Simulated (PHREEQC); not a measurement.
PHREEQC input (ion-association model, phreeqc.dat):

```
SOLUTION 1
  temp 25
  units mol/kgw
  pH 7 charge
  Cl 0.17
  S(6) 0.0088
  Mn(2) 0.0088
END
```

Output (species under 1e-10 mol/kgw left out):

```
Initial solution 1.

-----------------------------Solution composition------------------------------

	Elements           Molality       Moles

	Cl                1.700e-01   1.700e-01
	Mn(2)             8.800e-03   8.800e-03
	S(6)              8.800e-03   8.800e-03

----------------------------Description of solution----------------------------

                                       pH  =   0.885      Charge balance
                                       pe  =   4.000
    Specific Conductance (µS/cm,  25°C)  = 56222
                        Density (g/cm³)  =   1.00125
                               Volume (L)  =   1.00627
                        Activity of water  =   0.994
                 Ionic strength (mol/kgw)  =   1.868e-01
                       Mass of water (kg)  =   1.000e+00
                 Total alkalinity (eq/kg)  =  -1.700e-01
                       Temperature (°C)  =  25.00
                  Electrical balance (eq)  =  -3.730e-13
 Percent error, 100*(Cat-|An|)/(Cat+|An|)  =  -0.00
                               Iterations  =   8
                                  Total H  = 1.111824e+02
                                  Total O  = 5.554142e+01

----------------------------Distribution of species----------------------------

                                               Log       Log       Log    mole V
   Species          Molality    Activity  Molality  Activity     Gamma  cm³/mol

   H+              1.628e-01   1.303e-01    -0.788    -0.885    -0.097      0.00
   H2O             5.551e+01   9.941e-01     1.744    -0.003     0.000     18.07
Cl            1.700e-01
   Cl-             1.683e-01   1.213e-01    -0.774    -0.916    -0.142     18.44
   MnCl+           1.557e-03   1.157e-03    -2.808    -2.937    -0.129     -2.88
   MnCl2           5.870e-05   6.128e-05    -4.231    -4.213     0.019     85.89
   MnCl3-          2.755e-06   2.047e-06    -5.560    -5.689    -0.129     44.20
Mn(2)         8.800e-03
   Mn+2            7.011e-03   2.342e-03    -2.154    -2.630    -0.476    -17.60
   MnCl+           1.557e-03   1.157e-03    -2.808    -2.937    -0.129     -2.88
   MnSO4           1.701e-04   1.776e-04    -3.769    -3.751     0.019     22.54
   MnCl2           5.870e-05   6.128e-05    -4.231    -4.213     0.019     85.89
   MnCl3-          2.755e-06   2.047e-06    -5.560    -5.689    -0.129     44.20
S(6)          8.800e-03
   HSO4-           7.208e-03   5.401e-03    -2.142    -2.268    -0.125     40.64
   SO4-2           1.422e-03   4.264e-04    -2.847    -3.370    -0.523     16.02
   MnSO4           1.701e-04   1.776e-04    -3.769    -3.751     0.019     22.54

------------------------------Saturation indices-------------------------------

  Phase               SI** log IAP   log K(298 K,   1 atm)

  H2(g)            -9.82    -12.92   -3.10  H2
  H2O(g)           -1.51     -0.00    1.50  H2O
  Hausmannite     -53.85      7.18   61.03  Mn3O4
  Manganite       -21.32      4.02   25.34  MnOOH
  O2(g)           -63.65    -66.54   -2.89  O2
  Pyrochroite     -16.07     -0.87   15.20  Mn(OH)2
  Pyrolusite      -32.48      8.90   41.38  MnO2:H2O

**For a gas, SI = log10(fugacity). Fugacity = pressure * phi / 1 atm.
  For ideal gases, phi = 1.
```

Precipitation was switched off in this run. Complexes and solids missing from the database can't appear. Rows of some solids may be left out of the saturation table. The pe isn't typed and stays at its default of 4, so the indices of metals, sulfur and redox gases mean little.
